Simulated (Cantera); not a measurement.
Feed: 1 mol Si3N4, 0.087 mol CO2, a varied amount of H2, at 13.3 mbar.

Points: T (K) = 1773, 1823, 1873, 1923, 1973, 2023, 2073, 2123, 2173, 2223; n(H2) (mol) = 1.1, 1.6, 2.4, 3.7, 5.6, 8.4, 13.

Cantera's Mixture.equilibrate('TP', solver="vcs", rtol=1e-11, max_steps=5000) on the NASA tables stopped like this:

```
ERROR: FAILURE its = 5001!

*******************************************************************************
CanteraError thrown by MultiPhase::equilibrate:
VCS solver failed. Return code: -1
*******************************************************************************
```

Question: What got this run through?

Answer: Several could match; the one computed here: The failure is numerical, not chemical. The same input converged with solver="gibbs", rtol=1e-10, max_steps=50000, and the result passed a check of the equilibrium conditions:
```
   1773        1.1  Si(L) + SiC(b) + Si2N2O(s) + Si3N4(a)
   1773        1.6  Si(L) + SiC(b) + Si2N2O(s) + Si3N4(a)
   1773        2.4  Si(L) + SiC(b) + Si2N2O(s) + Si3N4(a)
   1773        3.7  Si(L) + SiC(b) + Si2N2O(s)
   1773        5.6  Si(L) + SiC(b)
   1773        8.4  Si(L) + SiC(b)
   1773         13  Si(L) + SiC(b)
   1823        1.1  Si(L) + SiC(b)
   1823        1.6  Si(L) + SiC(b)
   1823        2.4  Si(L) + SiC(b)
   1823        3.7  Si(L) + SiC(b)
   1823        5.6  Si(L) + SiC(b)
   1823        8.4  Si(L) + SiC(b)
   1823         13  Si(L) + SiC(b)
   1873        1.1  Si(L) + SiC(b)
   1873        1.6  Si(L) + SiC(b)
   1873        2.4  Si(L) + SiC(b)
   1873        3.7  Si(L) + SiC(b)
   1873        5.6  Si(L) + SiC(b)
   1873        8.4  Si(L) + SiC(b)
   1873         13  Si(L) + SiC(b)
   1923        1.1  Si(L) + SiC(b)
   1923        1.6  Si(L) + SiC(b)
   1923        2.4  Si(L) + SiC(b)
   1923        3.7  Si(L) + SiC(b)
   1923        5.6  Si(L) + SiC(b)
   1923        8.4  Si(L) + SiC(b)
   1923         13  Si(L) + SiC(b)
   1973        1.1  Si(L) + SiC(b)
   1973        1.6  Si(L) + SiC(b)
   1973        2.4  Si(L) + SiC(b)
   1973        3.7  Si(L) + SiC(b)
   1973        5.6  Si(L) + SiC(b)
   1973        8.4  Si(L) + SiC(b)
   1973         13  Si(L) + SiC(b)
   2023        1.1  Si(L) + SiC(b)
   2023        1.6  Si(L) + SiC(b)
   2023        2.4  Si(L) + SiC(b)
   2023        3.7  Si(L) + SiC(b)
   2023        5.6  Si(L) + SiC(b)
   2023        8.4  Si(L) + SiC(b)
   2023         13  Si(L) + SiC(b)
   2073        1.1  Si(L) + SiC(b)
   2073        1.6  Si(L) + SiC(b)
   2073        2.4  Si(L) + SiC(b)
   2073        3.7  Si(L) + SiC(b)
   2073        5.6  Si(L) + SiC(b)
   2073        8.4  Si(L) + SiC(b)
   2073         13  Si(L) + SiC(b)
   2123        1.1  Si(L) + SiC(b)
   2123        1.6  Si(L) + SiC(b)
   2123        2.4  Si(L) + SiC(b)
   2123        3.7  Si(L) + SiC(b)
   2123        5.6  Si(L) + SiC(b)
   2123        8.4  Si(L) + SiC(b)
   2123         13  Si(L) + SiC(b)
   2173        1.1  Si(L) + SiC(b)
   2173        1.6  Si(L) + SiC(b)
   2173        2.4  Si(L) + SiC(b)
   2173        3.7  Si(L)
   2173        5.6  Si(L)
   2173        8.4  Si(L)
   2173         13  Si(L)
   2223        1.1  Si(L)
   2223        1.6  Si(L)
   2223        2.4  Si(L)
   2223        3.7  Si(L)
   2223        5.6  Si(L)
   2223        8.4  Si(L)
   2223         13  Si(L)
```

The gas is ideal and each condensed phase is pure. Mutual solubility and eutectic melting of coexisting phases are not modelled.
